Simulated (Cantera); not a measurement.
Predominance diagram of Fe at 1252 °C against the partial pressures of O2 and H2O (log10, bar). Standard-state values (1 bar) from the NASA 1993 polynomials, evaluated with Cantera. Candidates: Fe(γ), FeO(s), Fe2O3(s), Fe3O4(s). Only these pure phases compete in this equilibrium. FeO: taken at fixed stoichiometry.

Task: Which phase is stable at these pairs, and which metal-bearing vapour leads over it? (-19.5, -4.4); (0, -2.2); (-19.5, -5.5); (-13.5, -4.4); (-21, -5.5); (-16.5, -7.7); (-10.5, -9.9)

Result: 
| log p(O2) | log p(H2O) | phase | chief vapour | log p (bar) |
|---|---|---|---|---|
| -19.5 | -4.4 | Fe(γ) | Fe | -6.6 |
| 0 | -2.2 | Fe2O3(s) | Fe(OH)2 | -8.4 |
| -19.5 | -5.5 | Fe(γ) | Fe | -6.6 |
| -13.5 | -4.4 | Fe(γ) | Fe | -6.6 |
| -21 | -5.5 | Fe(γ) | Fe | -6.6 |
| -16.5 | -7.7 | Fe(γ) | Fe | -6.6 |
| -10.5 | -9.9 | FeO(s) | Fe | -7.3 |
